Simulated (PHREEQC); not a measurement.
PHREEQC input (ion-association model, wateq4f.dat):

```
SOLUTION_SPECIES
  PO4-3 + 3H+ = H3PO4  # constants of phreeqc.dat
    -log_k 21.721
    -delta_h -10.1 kJ
SOLUTION 1
  temp 20
  units mmol/kgw
  pH 4.1
  pe 8.5
  Na 1.88
  K 0.554
  Ca 0.0638
  Mg 1.57
  Cl 1.48
  S(6) 2.26
  P 0.019
END
```

Output (species under 1e-08 mol/kgw left out):

```
Initial solution 1.

-----------------------------Solution composition------------------------------

	Elements           Molality       Moles

	Ca                6.380e-05   6.380e-05
	Cl                1.480e-03   1.480e-03
	K                 5.540e-04   5.540e-04
	Mg                1.570e-03   1.570e-03
	Na                1.880e-03   1.880e-03
	P                 1.900e-05   1.900e-05
	S(6)              2.260e-03   2.260e-03

----------------------------Description of solution----------------------------

                                       pH  =   4.100
                                       pe  =   8.500
                        Activity of water  =   1.000
                 Ionic strength (mol/kgw)  =   8.698e-03
                       Mass of water (kg)  =   1.000e+00
                 Total alkalinity (eq/kg)  =  -9.697e-05
                       Temperature (°C)  =  20.00
                  Electrical balance (eq)  =  -2.204e-04
 Percent error, 100*(Cat-|An|)/(Cat+|An|)  =  -2.06
                               Iterations  =  10
                                  Total H  = 1.110126e+02
                                  Total O  = 5.551533e+01

----------------------------Distribution of species----------------------------

                                               Log       Log       Log    mole V
   Species          Molality    Activity  Molality  Activity     Gamma  cm³/mol

   H+              8.650e-05   7.943e-05    -4.063    -4.100    -0.037      0.00
   H2O             5.551e+01   9.999e-01     1.744    -0.000     0.000     18.05
Ca            6.380e-05
   Ca+2            5.421e-05   3.731e-05    -4.266    -4.428    -0.162     (0)
   CaSO4           9.570e-06   9.589e-06    -5.019    -5.018     0.001     (0)
   CaH2PO4+        1.583e-08   1.442e-08    -7.801    -7.841    -0.040     (0)
Cl            1.480e-03
   Cl-             1.480e-03   1.342e-03    -2.830    -2.872    -0.042     (0)
K             5.540e-04
   K+              5.493e-04   4.981e-04    -3.260    -3.303    -0.042     (0)
   KSO4-           4.748e-06   4.326e-06    -5.323    -5.364    -0.040     (0)
Mg            1.570e-03
   Mg+2            1.317e-03   9.115e-04    -2.880    -3.040    -0.160     (0)
   MgSO4           2.527e-04   2.532e-04    -3.597    -3.597     0.001     (0)
   MgH2PO4+        4.923e-07   4.485e-07    -6.308    -6.348    -0.040     (0)
Na            1.880e-03
   Na+             1.868e-03   1.698e-03    -2.729    -2.770    -0.041     (0)
   NaSO4-          1.222e-05   1.113e-05    -4.913    -4.953    -0.040     (0)
P             1.900e-05
   H2PO4-          1.828e-05   1.666e-05    -4.738    -4.778    -0.040     (0)
   MgH2PO4+        4.923e-07   4.485e-07    -6.308    -6.348    -0.040     (0)
   H3PO4           1.830e-07   1.833e-07    -6.738    -6.737     0.001     (0)
   HPO4-2          1.844e-08   1.265e-08    -7.734    -7.898    -0.164     (0)
   CaH2PO4+        1.583e-08   1.442e-08    -7.801    -7.841    -0.040     (0)
S(6)          2.260e-03
   SO4-2           1.970e-03   1.351e-03    -2.705    -2.869    -0.164     (0)
   MgSO4           2.527e-04   2.532e-04    -3.597    -3.597     0.001     (0)
   NaSO4-          1.222e-05   1.113e-05    -4.913    -4.953    -0.040     (0)
   HSO4-           1.031e-05   9.374e-06    -4.987    -5.028    -0.041     (0)
   CaSO4           9.570e-06   9.589e-06    -5.019    -5.018     0.001     (0)
   KSO4-           4.748e-06   4.326e-06    -5.323    -5.364    -0.040     (0)

------------------------------Saturation indices-------------------------------

  Phase               SI** log IAP   log K(293 K,   1 atm)

  Brucite         -12.02      5.16   17.18  Mg(OH)2
  Epsomite         -3.73     -5.91   -2.18  MgSO4:7H2O
  Gypsum           -2.72     -7.30   -4.58  CaSO4:2H2O
  H2(g)           -25.20    -28.33   -3.13  H2
  H2O(g)           -1.64     -0.00    1.64  H2O
  Halite           -7.21     -5.64    1.57  NaCl
  Hydroxyapatite  -26.47    -29.43   -2.97  Ca5(PO4)3OH
  Mirabilite       -7.06     -8.41   -1.35  Na2SO4:10H2O
  O2(g)           -34.51    -37.37   -2.85  O2
  Portlandite     -19.42      3.77   23.19  Ca(OH)2
  Thenardite       -8.24     -8.41   -0.17  Na2SO4

**For a gas, SI = log10(fugacity). Fugacity = pressure * phi / 1 atm.
  For ideal gases, phi = 1.
```

Precipitation was switched off in this run. H3PO4, which wateq4f.dat lacks, is added to it with the constant of phreeqc.dat. Rows of some solids may be left out of the saturation table.
